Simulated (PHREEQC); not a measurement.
PHREEQC input (ion-association model, phreeqc.dat):

```
SOLUTION 1
  temp 25
  units mmol/kgw
  pH 7 charge
  S(6) 12
  Cu(2) 12
  Cl 0.76
END
```

Output (species under 1e-08 mol/kgw left out):

```
Initial solution 1.

-----------------------------Solution composition------------------------------

	Elements           Molality       Moles

	Cl                7.600e-04   7.600e-04
	Cu(2)             1.200e-02   1.200e-02
	S(6)              1.200e-02   1.200e-02

----------------------------Description of solution----------------------------

                                       pH  =   3.331      Charge balance
                                       pe  =   4.000
    Specific Conductance (µS/cm,  25°C)  = 1971
                        Density (g/cm³)  =   0.99900
                               Volume (L)  =   1.00294
                        Activity of water  =   1.000
                 Ionic strength (mol/kgw)  =   3.347e-02
                       Mass of water (kg)  =   1.000e+00
                 Total alkalinity (eq/kg)  =  -7.600e-04
                       Temperature (°C)  =  25.00
                  Electrical balance (eq)  =   1.556e-11
 Percent error, 100*(Cat-|An|)/(Cat+|An|)  =   0.00
                               Iterations  =   9
                                  Total H  = 1.110132e+02
                                  Total O  = 5.555422e+01

----------------------------Distribution of species----------------------------

                                               Log       Log       Log    mole V
   Species          Molality    Activity  Molality  Activity     Gamma  cm³/mol

   H+              5.367e-04   4.668e-04    -3.270    -3.331    -0.061      0.00
   H2O             5.551e+01   9.996e-01     1.744    -0.000     0.000     18.07
Cl            7.600e-04
   Cl-             7.511e-04   6.305e-04    -3.124    -3.200    -0.076     18.22
   CuCl+           8.888e-06   7.475e-06    -5.051    -5.126    -0.075      0.79
Cu(2)         1.200e-02
   Cu+2            8.284e-03   4.405e-03    -2.082    -2.356    -0.274    -26.20
   CuSO4           3.707e-03   3.736e-03    -2.431    -2.428     0.003     13.09
   CuCl+           8.888e-06   7.475e-06    -5.051    -5.126    -0.075      0.79
   CuOH+           1.122e-07   9.432e-08    -6.950    -7.025    -0.075     (0)
S(6)          1.200e-02
   SO4-2           8.069e-03   4.154e-03    -2.093    -2.381    -0.288     15.08
   CuSO4           3.707e-03   3.736e-03    -2.431    -2.428     0.003     13.09
   HSO4-           2.235e-04   1.886e-04    -3.651    -3.725    -0.074     40.42

------------------------------Saturation indices-------------------------------

  Phase               SI** log IAP   log K(298 K,   1 atm)

  H2(g)           -14.71    -17.81   -3.10  H2
  H2O(g)           -1.50     -0.00    1.50  H2O
  O2(g)           -53.86    -56.76   -2.89  O2

**For a gas, SI = log10(fugacity). Fugacity = pressure * phi / 1 atm.
  For ideal gases, phi = 1.
```

Precipitation was switched off in this run. Rows of some solids may be left out of the saturation table. The pe isn't typed and stays at its default of 4, so the indices of metals, sulfur and redox gases mean little.
